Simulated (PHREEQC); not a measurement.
Part of a PHREEQC output (ion-association model, phreeqc.dat) (species under 1e-09 mol/kgw left out):

```
Initial solution 1.

-----------------------------Solution composition------------------------------

	Elements           Molality       Moles

	S(-2)             3.200e-04   3.200e-04

----------------------------Description of solution----------------------------

                                       pH  =   5.256      Charge balance
                                       pe  =   4.000
    Specific Conductance (µS/cm,  20°C)  = 2
                        Density (g/cm³)  =   0.99820
                               Volume (L)  =   1.00181
                        Activity of water  =   1.000
                 Ionic strength (mol/kgw)  =   5.559e-06
                       Mass of water (kg)  =   1.000e+00
                 Total alkalinity (eq/kg)  =  -1.116e-21
                       Temperature (°C)  =  20.00
                  Electrical balance (eq)  =   1.116e-21
 Percent error, 100*(Cat-|An|)/(Cat+|An|)  =   0.00
                               Iterations  =   7
                                  Total H  = 1.110131e+02
                                  Total O  = 5.550622e+01

----------------------------Distribution of species----------------------------

                                               Log       Log       Log    mole V
   Species          Molality    Activity  Molality  Activity     Gamma  cm³/mol

   H+              5.559e-06   5.544e-06    -5.255    -5.256    -0.001      0.00
   OH-             1.238e-09   1.235e-09    -8.907    -8.908    -0.001     -4.36
   H2O             5.551e+01   1.000e+00     1.744    -0.000     0.000     18.05
S(-2)         3.200e-04
   H2S             3.144e-04   3.144e-04    -3.502    -3.502     0.000     37.14
   HS-             5.558e-06   5.543e-06    -5.255    -5.256    -0.001     20.32

------------------------------Saturation indices-------------------------------

  Phase               SI** log IAP   log K(293 K,   1 atm)

  H2(g)           -18.55    -21.64   -3.09  H2
  H2O(g)           -1.63     -0.00    1.63  H2O
  H2S(g)           -2.51    -10.51   -8.00  H2S
  O2(g)           -47.89    -50.74   -2.85  O2
  Sulfur           10.01     15.01    5.00  S

**For a gas, SI = log10(fugacity). Fugacity = pressure * phi / 1 atm.
  For ideal gases, phi = 1.
```

### Question
What share of the S does its main species hold, and what mean charge does dissolved S carry?

### Answer
H2S holds 98 % of the S; over all its species the charge per S is -0.02.

Precipitation was switched off in this run. Rows of some solids may be left out of the saturation table. The pe isn't typed and stays at its default of 4, so the indices of metals, sulfur and redox gases mean little.
